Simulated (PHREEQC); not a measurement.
PHREEQC input (Pitzer model, pitzer.dat):

```
SOLUTION 1
  temp 25
  units mol/kgw
  pH 7 charge
  S(6) 0.071
  Mg 0.071
  Br 0.15
  K 0.15
END
```

Output:

```
Initial solution 1.

-----------------------------Solution composition------------------------------

	Elements           Molality       Moles

	Br                1.500e-01   1.500e-01
	K                 1.500e-01   1.500e-01
	Mg                7.100e-02   7.100e-02
	S(6)              7.100e-02   7.100e-02

----------------------------Description of solution----------------------------

                                       pH  =   6.849      Charge balance
                                       pe  =   4.000
    Specific Conductance (µS/cm,  25°C)  = 26134
                        Density (g/cm³)  =   1.01830
                               Volume (L)  =   1.00796
                        Activity of water  =   0.994
                 Ionic strength (mol/kgw)  =   4.340e-01
                       Mass of water (kg)  =   1.000e+00
                 Total alkalinity (eq/kg)  =   8.736e-16
                       Temperature (°C)  =  25.00
                  Electrical balance (eq)  =  -1.039e-10
 Percent error, 100*(Cat-|An|)/(Cat+|An|)  =  -0.00
                               Iterations  =   6
                         Gamma iterations  =   3
                      Osmotic coefficient  =   0.80788
                         Density of water  =   0.99704
                                  Total H  = 1.110124e+02
                                  Total O  = 5.579022e+01

----------------------------Distribution of species----------------------------

                                                    MacInnes  MacInnes
                                MacInnes       Log       Log       Log    mole V
   Species          Molality    Activity  Molality  Activity     Gamma  cm³/mol

   H+              2.047e-07   1.416e-07    -6.689    -6.849    -0.160      0.00
   OH-             1.239e-07   7.102e-08    -6.907    -7.149    -0.242     -3.04
   H2O             5.551e+01   9.936e-01     1.744    -0.003     0.000     18.07
Br            1.500e-01
   Br-             1.500e-01   1.006e-01    -0.824    -0.997    -0.173     25.20
K             1.500e-01
   K+              1.500e-01   1.006e-01    -0.824    -0.997    -0.173      9.52
Mg            7.100e-02
   Mg+2            7.100e-02   1.521e-02    -1.149    -1.818    -0.669    -20.62
   MgOH+           2.723e-07   1.657e-07    -6.565    -6.781    -0.216     (0)
S(6)          7.100e-02
   SO4-2           7.100e-02   9.336e-03    -1.149    -2.030    -0.881     17.56
   HSO4-           1.915e-07   1.259e-07    -6.718    -6.900    -0.182     40.83

------------------------------Saturation indices-------------------------------

  Phase               SI** log IAP   log K(298 K,   1 atm)

  Arcanite         -2.15     -4.02   -1.88  K2SO4
  Brucite          -5.24    -16.12  -10.88  Mg(OH)2
  Epsomite         -2.02     -3.87   -1.85  MgSO4:7H2O
  H2O(g)           -1.51     -0.00    1.50  H2O
  Hexahydrite      -2.30     -3.86   -1.57  MgSO4:6H2O
  Kieserite        -3.58     -3.85   -0.27  MgSO4:H2O
  Leonhardite      -2.97     -3.86   -0.89  MgSO4:4H2O
  Leonite          -3.90     -7.88   -3.98  K2Mg(SO4)2:4H2O
  Misenite        -52.48    -63.28  -10.81  K8H6(SO4)7
  Pentahydrite     -2.58     -3.86   -1.28  MgSO4:5H2O
  Schoenite        -3.56     -7.89   -4.33  K2Mg(SO4)2:6H2O

**For a gas, SI = log10(fugacity). Fugacity = pressure * phi / 1 atm.
  For ideal gases, phi = 1.
```

Precipitation was switched off in this run. Species that the database lacks are ignored. Rows of some solids may be left out of the saturation table. The pe isn't typed and stays at its default of 4, so the indices of metals, sulfur and redox gases mean little.
